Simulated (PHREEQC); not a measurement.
Predominance of Mn at 25 °C: total Mn 1e-06 mol/kgw, S(6) 0.0085, in an inert sodium salt; pH is set by adding NaOH or an inert acid, and the ionic strength runs from 0.027 to 0.17 mol/kgw over the map. No CO2 enters from the air. The second axis is pe, inside the stability field of water, with full redox equilibrium. Only these solids could form: Pyrochroite, MnS(Green), Pyrolusite, Manganite, Hausmannite, Bixbyite.  Each point names the form that holds most of the Mn.

All values are PHREEQC results (ion-association model, wateq4f.dat), not measurements.

Problem. At pe = 3, how does the predominant form change with pH (grid from 1 to 13, step 1)?

Solution. Mn+2 at pH 1 to 9; Hausmannite (solid) at pH 10 to 11; Bixbyite (solid) at pH 12 to 13.

Problem. At pe = -4, how does the predominant form change with pH (grid from 5 to 13, step 1)?

Solution. Mn+2 at pH 5 to 10; MnOH+ at pH 11; Hausmannite (solid) at pH 12 to 13.

Phases and species missing from the database can't appear, and slow reactions may keep a real system off this map.
